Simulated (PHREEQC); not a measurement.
## Metal-bearing waste water

Make-up at 25 °C: 84 mmol/kgw Al2(SO4)3, 0.6 mmol/kgw HCl and 8.8 mmol/kgw Na2SO4. Closed to the air; pH follows from the charge balance.

Computed with PHREEQC (ion-association model, phreeqc.dat).

Question: Give the saturation index SI = log(IAP/K) of Gibbsite (Al(OH)3), Al(OH)3(a) (Al(OH)3), before anything precipitates. Which could form?

Answer: Gibbsite -0.13; Al(OH)3(a) -2.82. All of them are undersaturated. (pH 3.60.)

A positive SI says that a solid can form, not how fast.
